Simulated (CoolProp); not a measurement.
R1123 at 293.15 K and 3.4 MPa is throttled through a valve to 2.2 MPa with no heat exchange. Each further row changes one setting.

Values from CoolProp's reference Helmholtz-energy equation of state, Akasaka 2020.

| case | temperature change (K) | final phase | final density (kg/m³) |
|---|---|---|---|
| as stated | -0.4 | liquid | 1030 |
| outlet pressure 0.66 MPa | -35.9 | ? | ? |
| outlet pressure 2.86 MPa | -0.2 | liquid | ? |

Question: Fill in the missing entries.

Answer: 
- outlet pressure 0.66 MPa, final phase: two-phase, vapour fraction 0.282
- outlet pressure 0.66 MPa, final density (kg/m³): 97.5
- outlet pressure 2.86 MPa, final density (kg/m³): 1040
